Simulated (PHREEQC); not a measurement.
PHREEQC input (ion-association model, wateq4f.dat):

```
SOLUTION 1
  temp 20
  units mmol/kgw
  pH 7 charge
  Sr 0.88
  Cl 0.5
  Cd 0.25
END
```

Output:

```
Initial solution 1.

-----------------------------Solution composition------------------------------

	Elements           Molality       Moles

	Cd                2.500e-04   2.500e-04
	Cl                5.000e-04   5.000e-04
	Sr                8.800e-04   8.800e-04

----------------------------Description of solution----------------------------

                                       pH  =  11.249      Charge balance
                                       pe  =   4.000
                        Activity of water  =   1.000
                 Ionic strength (mol/kgw)  =   2.649e-03
                       Mass of water (kg)  =   1.000e+00
                 Total alkalinity (eq/kg)  =   1.760e-03
                       Temperature (°C)  =  20.00
                  Electrical balance (eq)  =   4.379e-17
 Percent error, 100*(Cat-|An|)/(Cat+|An|)  =   0.00
                               Iterations  =  14
                                  Total H  = 1.110142e+02
                                  Total O  = 5.550798e+01

----------------------------Distribution of species----------------------------

                                               Log       Log       Log    mole V
   Species          Molality    Activity  Molality  Activity     Gamma  cm³/mol

   OH-             1.274e-03   1.204e-03    -2.895    -2.919    -0.025     (0)
   H+              5.940e-12   5.638e-12   -11.226   -11.249    -0.023      0.00
   H2O             5.551e+01   1.000e+00     1.744    -0.000     0.000     18.05
Cd            2.500e-04
   Cd(OH)2         2.218e-04   2.219e-04    -3.654    -3.654     0.000     (0)
   CdOH+           1.690e-05   1.598e-05    -4.772    -4.796    -0.024     (0)
   Cd(OH)3-        4.671e-06   4.416e-06    -5.331    -5.355    -0.024     (0)
   CdOHCl          4.561e-06   4.564e-06    -5.341    -5.341     0.000     (0)
   Cd+2            1.977e-06   1.580e-06    -5.704    -5.801    -0.097     (0)
   CdCl+           7.344e-08   6.944e-08    -7.134    -7.158    -0.024     (0)
   Cd(OH)4-2       8.736e-09   6.980e-09    -8.059    -8.156    -0.097     (0)
   Cd2OH+3         2.182e-10   1.317e-10    -9.661    -9.880    -0.219     (0)
   CdCl2           1.329e-10   1.330e-10    -9.876    -9.876     0.000     (0)
   CdCl3-          3.849e-14   3.639e-14   -13.415   -13.439    -0.024     (0)
Cl            5.000e-04
   Cl-             4.954e-04   4.681e-04    -3.305    -3.330    -0.025     (0)
   CdOHCl          4.561e-06   4.564e-06    -5.341    -5.341     0.000     (0)
   CdCl+           7.344e-08   6.944e-08    -7.134    -7.158    -0.024     (0)
   CdCl2           1.329e-10   1.330e-10    -9.876    -9.876     0.000     (0)
   CdCl3-          3.849e-14   3.639e-14   -13.415   -13.439    -0.024     (0)
H(0)          4.732e-34
   H2              2.366e-34   2.368e-34   -33.626   -33.626     0.000     (0)
O(0)          3.396e-27
   O2              1.698e-27   1.699e-27   -26.770   -26.770     0.000     (0)
Sr            8.800e-04
   Sr+2            8.733e-04   7.012e-04    -3.059    -3.154    -0.095     (0)
   SrOH+           6.740e-06   6.377e-06    -5.171    -5.195    -0.024     (0)

------------------------------Saturation indices-------------------------------

  Phase               SI** log IAP   log K(293 K,   1 atm)

  Cd(gamma)       -27.62    -13.80   13.82  Cd
  Cd(OH)2           3.05     16.70   13.65  Cd(OH)2
  Cd(OH)2(a)        2.71     16.70   13.99  Cd(OH)2
  CdCl2           -11.84    -12.46   -0.62  CdCl2
  CdCl2:2.5H2O    -10.50    -12.46   -1.96  CdCl2:2.5H2O
  CdCl2:H2O       -10.77    -12.46   -1.69  CdCl2:H2O
  CdMetal         -27.52    -13.80   13.72  Cd
  CdOHCl           -1.49      2.12    3.61  CdOHCl
  H2(g)           -30.50    -33.63   -3.13  H2
  H2O(g)           -1.64     -0.00    1.64  H2O
  Monteponite       2.62     16.70   14.08  CdO
  O2(g)           -23.92    -26.77   -2.85  O2

**For a gas, SI = log10(fugacity). Fugacity = pressure * phi / 1 atm.
  For ideal gases, phi = 1.
```

Precipitation was switched off in this run. Examples of supersaturated solids here: Cd(OH)2. Others may be too. Complexes and solids missing from the database can't appear. Rows of some solids may be left out of the saturation table. The pe isn't typed and stays at its default of 4, so the indices of metals, sulfur and redox gases mean little.
